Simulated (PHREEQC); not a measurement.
Dissolve 140 mmol/kgw CuSO4, 7.2 mmol/kgw H3AsO4, 0.3 mmol/kgw NaHCO3 and 0.34 mmol/kgw NaCl at 90 °C. Closed to the air; pH follows from the charge balance.

Computed with PHREEQC (ion-association model, wateq4f.dat).

```csv
quantity,before,after
pH,3.30,3.44
Cu+2 (mol/kgw),0.0700,0.131
CuSO4 (mol/kgw),0.0698,0.148
H2AsO4- (mol/kgw),0.00648,0.00670
SI of Tenorite (CuO),-0.78,-0.30
SI of Chalcanthite (CuSO4:5H2O),-1.16,-0.81
```

Question: Which change was made?
A. H3AsO4 from 0.0072 to 0.00144 mol/kgw
B. temperature from 90 to 5 °C
C. diluted 100-fold with water
D. CuSO4 from 0.14 to 0.28 mol/kgw
E. CuSO4 from 0.14 to 0.154 mol/kgw

Answer: D, CuSO4 from 0.14 to 0.28 mol/kgw

Precipitation was switched off in this run. At this temperature some constants are extrapolated from 25 °C, and those without enthalpy data are left unchanged. The database has no arsenate complexes of Cu.
